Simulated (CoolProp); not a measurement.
A single-stage vapour-compression cycle with isopentane: evaporating at 264.15 K (dew point), condensing at 326.15 K (bubble point), superheat 5 K, subcooling 0 K, compressor efficiency 0.6, no pressure losses. Each further row changes one setting.

The numbers come from the reference Helmholtz-energy equation of state, Lemmon 2006 in CoolProp. It is a short technical equation, of lower accuracy than the large ones.

```json
[
 {"case": "as stated", "cooling COP": "…", "pressure ratio": "9.73", "discharge temperature (K)": "345.9", "refrigerating effect (kJ/kg)": "237", "volumetric capacity (kJ/m³)": "179"},
 {"case": "evaporating temperature 269.15 K", "cooling COP": "2.19", "pressure ratio": "…", "discharge temperature (K)": "343.7", "refrigerating effect (kJ/kg)": "…", "volumetric capacity (kJ/m³)": "228"},
 {"case": "condensing temperature 321.15 K", "cooling COP": "…", "pressure ratio": "8.41", "discharge temperature (K)": "341.0", "refrigerating effect (kJ/kg)": "249", "volumetric capacity (kJ/m³)": "188"},
 {"case": "subcooling 5 K", "cooling COP": "2.02", "pressure ratio": "9.73", "discharge temperature (K)": "345.9", "refrigerating effect (kJ/kg)": "249", "volumetric capacity (kJ/m³)": "188"},
 {"case": "superheat 15 K", "cooling COP": "1.97", "pressure ratio": "9.73", "discharge temperature (K)": "356.4", "refrigerating effect (kJ/kg)": "…", "volumetric capacity (kJ/m³)": "…"},
 {"case": "compressor efficiency 0.5", "cooling COP": "1.60", "pressure ratio": "9.73", "discharge temperature (K)": "358.5", "refrigerating effect (kJ/kg)": "237", "volumetric capacity (kJ/m³)": "179"}
]
```

### Question
Fill in the missing entries.

### Answer

- as stated, cooling COP: 1.92
- evaporating temperature 269.15 K, pressure ratio: 7.74
- evaporating temperature 269.15 K, refrigerating effect (kJ/kg): 244
- condensing temperature 321.15 K, cooling COP: 2.17
- superheat 15 K, refrigerating effect (kJ/kg): 253
- superheat 15 K, volumetric capacity (kJ/m³): 183
